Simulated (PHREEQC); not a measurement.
## Ultrapure water in contact with air or piping

A made-up water analysis in mg/kgw, 25 °C, pH 5.63, pe 0.3:

```tsv
constituent	mg/kgw
Na	0.104
K	0.0122
Ca	0.167
Mg	0.0142
Cl	0.155
S(6) as SO4	0.071
Alkalinity as HCO3	0.501
Ba	0.0257
Mn(2)	0.000946
```

Na is adjusted to close the charge balance.
Valence states are taken as typed.

Equilibrium calculation in PHREEQC: ion-association model, phreeqc.dat.

Each row changes one thing in this solution. Precipitation was switched off in this run.

```
case                                             ionic strength (mol/kgw)  CO2 (mol/kgw)  HCO3- (mol/kgw)  CaHCO3+ (mol/kgw)  CaSO4 (mol/kgw)  CO3-2 (mol/kgw)  SI of Barite (BaSO4)  SI of Rhodochrosite (MnCO3)
-----------------------------------------------  ------------------------  -------------  ---------------  -----------------  ---------------  ---------------  --------------------  ---------------------------
as made                                                           2.21e-5        5.54e-5          1.06e-5           5.49e-10         5.23e-10         2.15e-10                 -3.04                        -6.32
Cl from 0.155 to 0.31 mg/kgw                                      2.65e-5        5.53e-5          1.06e-5           5.48e-10         5.21e-10         2.15e-10                 -3.04                        -6.32
all concentrations times 3 at the same typed pH                   6.16e-5       0.000141          2.69e-5            4.14e-9          4.57e-9         5.54e-10                 -2.09                        -5.45
K from 0.0122 to 0.0244 mg/kgw                                    2.21e-5        5.54e-5          1.06e-5           5.49e-10         5.23e-10         2.15e-10                 -3.04                        -6.32
pH from 5.63 to 5.5 at the same alkalinity                        2.29e-5        8.05e-5          1.14e-5           5.92e-10         5.23e-10         1.72e-10                 -3.04                        -6.42
```

Complexes and solids missing from the database can't appear.
